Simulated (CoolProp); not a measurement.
A single-stage vapour-compression cycle with the fluid: evaporating at 248.15 K (dew point), condensing at 311.15 K (bubble point), superheat 5 K, subcooling 2 K, compressor efficiency 0.65, no pressure losses. The same conditions are run with several fluids, on thermodynamics alone (safety and materials aside).

Model: reference Helmholtz-energy equation of state of each fluid (chloromethane (R40): Thol 2014; n-perfluorobutane: Gao 2022; R1336mzz(E): Akasaka 2023; fluoroethane (R161): Wu 2012; vinyl chloride: Thol 2022; R1234ze(E): Thol 2016), in CoolProp.

Task: Rank chloromethane (R40), n-perfluorobutane, R1336mzz(E), fluoroethane (R161), vinyl chloride, R1234ze(E) by cooling COP, highest first.

Result: vinyl chloride (2.07), chloromethane (R40) (2.02), fluoroethane (R161) (1.95), R1234ze(E) (1.86), R1336mzz(E) (1.82), n-perfluorobutane (1.34)

```
fluid                pressure ratio  discharge temperature (K)  refrigerating effect (kJ/kg)  volumetric capacity (kJ/m³)
-------------------  --------------  -------------------------  ----------------------------  ---------------------------
chloromethane (R40)            8.55                      445.8                           335                          805
n-perfluorobutane              11.0                      311.1                          40.7                          170
R1336mzz(E)                    14.0                      326.3                          98.8                          167
fluoroethane (R161)            7.44                      377.2                           284                         1190
vinyl chloride                 9.12                      404.1                           276                          524
R1234ze(E)                     9.38                      337.7                           121                          526
```

The compression ends wet for: n-perfluorobutane.
